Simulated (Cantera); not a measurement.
**PbO + CH₄ + N₂ + CO (carbothermic reduction)**

A closed system holds: 1 mol PbO, 0.43 mol CH₄, 7.9 mol N₂, 13 mol CO, held at 13.3 mbar.

These are equilibrium values from Cantera (NASA tables, ideal gas, pure condensed phases), not measurements of a reactor. Candidate condensed phases: C, C₆H₆, C₇H₈, C₈H₁₈, H₂O, Pb, PbO, PbO₂, Pb₃O₄; 139 gas species. Kinetics and transport are ignored.

| T (°C) | x CO | x N₂ | x Pb | x H₂ | x H | x CO₂ |
|---|---|---|---|---|---|---|
| 1077 | 0.557 | 0.341 | 0.0431 | 0.0344 | 3.83e-6 | 0.0219 |
| 1177 | 0.558 | 0.341 | 0.0431 | 0.0340 | 1.51e-5 | 0.0215 |
| 1277 | 0.558 | 0.341 | 0.0431 | 0.0335 | 4.99e-5 | 0.0210 |
| 1377 | 0.558 | 0.341 | 0.0431 | 0.0331 | 0.000143 | 0.0206 |
| 1477 | 0.559 | 0.341 | 0.0431 | 0.0326 | 0.000364 | 0.0203 |
| 1577 | 0.559 | 0.341 | 0.0431 | 0.0321 | 0.000835 | 0.0199 |
| 1677 | 0.559 | 0.340 | 0.0431 | 0.0313 | 0.00176 | 0.0197 |
| 1777 | 0.559 | 0.340 | 0.0430 | 0.0303 | 0.00342 | 0.0194 |
| 1877 | 0.558 | 0.340 | 0.0429 | 0.0287 | 0.00619 | 0.0192 |
| 1977 | 0.557 | 0.339 | 0.0428 | 0.0266 | 0.0105 | 0.0190 |
| 2077 | 0.555 | 0.338 | 0.0426 | 0.0236 | 0.0166 | 0.0187 |
| 2177 | 0.553 | 0.336 | 0.0424 | 0.0199 | 0.0245 | 0.0181 |
| 2277 | 0.551 | 0.334 | 0.0421 | 0.0157 | 0.0338 | 0.0167 |
x: gas mole fraction; nothing condenses.

From 1077 °C to 2277 °C nothing is condensed. The main Pb-bearing gas is Pb throughout.
